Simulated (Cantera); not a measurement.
Cantera run, input and output.

```python
import numpy as np
import cantera as ct

gas = ct.Solution("gri30.yaml")


def delay(T, t_max=10):
    gas.TPX = T, 1000000, {'C2H4': 1, 'O2': 2.14, 'N2': 8.06}
    reactor = ct.IdealGasReactor(gas, clone=False)
    net = ct.ReactorNet([reactor])
    net.rtol, net.atol = 1e-8, 1e-16
    while net.time < t_max:
        t_old, T_old = net.time, reactor.T
        net.step()
        if reactor.T > T + 400:  # ignition: a rise of 400 K
            return t_old + (T + 400 - T_old) / (reactor.T - T_old) * (net.time - t_old)
    return np.nan


taus = []
for T in [1300, 1375, 1450, 1525, 1600, 1675, 1750, 1825, 1900, 1975]:
    taus.append(delay(T))
    print(f"T0 = {T:6g} K   tau = {taus[-1]:.4e} s")
```

Output:

```
T0 =   1300 K   tau = 9.3231e-05 s
T0 =   1375 K   tau = 2.2098e-05 s
T0 =   1450 K   tau = 7.8381e-06 s
T0 =   1525 K   tau = 4.1052e-06 s
T0 =   1600 K   tau = 2.6230e-06 s
T0 =   1675 K   tau = 1.8623e-06 s
T0 =   1750 K   tau = 1.4092e-06 s
T0 =   1825 K   tau = 1.1121e-06 s
T0 =   1900 K   tau = 9.0344e-07 s
T0 =   1975 K   tau = 7.4931e-07 s
```

Computed with Cantera and GRI-Mech 3.0 (53 species, 325 reactions). GRI-Mech 3.0 was tuned for natural gas; its chemistry of ethylene as a main component is partial and can be far from experiment. Where the delays flatten at high temperature, the 400 K rule measures the pace of heat release, not the induction time.
